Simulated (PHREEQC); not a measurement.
Predominance of Cu at 25 °C: total Cu 3e-06 mol/kgw, S(6) 0.00029, in an inert sodium salt; pH is set by adding NaOH or an inert acid, and the ionic strength runs from 0.0019 to 0.14 mol/kgw over the map. No CO2 enters from the air. The second axis is pe, inside the stability field of water, with full redox equilibrium. Only these solids could form: Tenorite, Brochantite, Antlerite, Covellite, Chalcanthite, CuMetal, Cuprite, Chalcocite.  Each point names the form that holds most of the Cu.

Computed with PHREEQC (ion-association model, wateq4f.dat).

Problem. Which form predominates at each of these points? (1) pH 13, pe -7 (Eh -0.41 V); (2) pH 11, pe 3 (Eh 0.18 V); (3) pH 1, pe 3 (Eh 0.18 V); (4) pH 9, pe 6 (Eh 0.35 V); (5) pH 2, pe 17 (Eh 1.01 V); (6) pH 6, pe -3 (Eh -0.18 V); (7) pH 9, pe 1 (Eh 0.06 V).

Solution. (1) CuMetal (solid); (2) Tenorite (solid); (3) Covellite (solid); (4) Tenorite (solid); (5) Cu+2; (6) Chalcocite (solid); (7) Cuprite (solid).

Phases and species missing from the database can't appear, and slow reactions may keep a real system off this map.
